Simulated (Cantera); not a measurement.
A perfectly stirred reactor is fed with C2H6 : O2 : N2 = 1 : 3.54 : 13.3 (molar parts), at 7500 Torr; it is adiabatic with a 400 K inlet, and is followed from long to short residence time, starting on the burning branch (τ in s: 0.4, 0.16, 0.068, 0.028, 0.012, 0.0048, 0.002, 0.00082, 0.00034, 0.00014, 5.8e-05).

Detailed kinetics in Cantera: GRI-Mech 3.0 (53 species, 325 reactions).

x: mole fraction; the columns are a selection and need not sum to one.

```
τ (s)    T (K)      x C2H6        x O2      x H2O2        x CO        x NO  x H2O        x H2
-------  -----  ----------  ----------  ----------  ----------  ----------  -----  ----------
0.40      2357     8.31e-9     0.00504     1.83e-7     0.00750     0.00247  0.159     0.00205
0.16      2357     2.07e-8     0.00514     1.85e-7     0.00754     0.00232  0.159     0.00206
0.068     2356     4.84e-8     0.00531     1.90e-7     0.00762     0.00205  0.159     0.00208
0.028     2355     1.16e-7     0.00563     2.00e-7     0.00783     0.00164  0.159     0.00214
0.012     2351     2.68e-7     0.00611     2.17e-7     0.00831     0.00123  0.159     0.00227
0.0048    2341  (withheld)  (withheld)  (withheld)  (withheld)  (withheld)  0.158  (withheld)
0.0020    2323     1.54e-6     0.00807     3.03e-7      0.0111    0.000626  0.157     0.00304
0.00082   2296     3.58e-6     0.00973     3.89e-7      0.0137    0.000462  0.156     0.00379
0.00034   2259     8.10e-6      0.0119     5.13e-7      0.0171    0.000343  0.154     0.00478
0.00014   2211  (withheld)  (withheld)  (withheld)  (withheld)  (withheld)  0.151  (withheld)
5.8e-5    2149     4.20e-5      0.0187     9.26e-7      0.0270    0.000173  0.148     0.00740
```

Some entries are withheld; supply them.


- 0.0048, x C2H6: 6.58e-7
- 0.0048, x O2: 0.00691
- 0.0048, x H2O2: 2.50e-7
- 0.0048, x CO: 0.00936
- 0.0048, x NO: 0.000864
- 0.0048, x H2: 0.00256
- 0.00014, x C2H6: 1.82e-5
- 0.00014, x O2: 0.0148
- 0.00014, x H2O2: 6.87e-7
- 0.00014, x CO: 0.0214
- 0.00014, x NO: 0.000250
- 0.00014, x H2: 0.00601
